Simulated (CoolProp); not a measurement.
The fluid at 298.15 K and 0.138 MPa is compressed adiabatically to 0.804 MPa with isentropic efficiency 0.75. The same conditions are run with several fluids, on thermodynamics alone (safety and materials aside).

The numbers come from the reference Helmholtz-energy equation of state of each fluid (R1234ze(E): Thol 2016; R227EA: Lemmon 2016; hydrogen chloride: Thol 2018; hydrogen sulfide: Lemmon 2006) in CoolProp.

Question: Rank R1234ze(E), R227EA, hydrogen chloride, hydrogen sulfide by work (kJ/kg), highest first.

Answer: hydrogen sulfide (210), hydrogen chloride (206), R1234ze(E) (51.6), R227EA (33.3)

```csv
fluid,final temperature (K),final density (kg/m³)
R1234ze(E),361.7,33.9
R227EA,345.9,55.3
hydrogen chloride,556.6,6.37
hydrogen sulfide,501.8,6.64
```
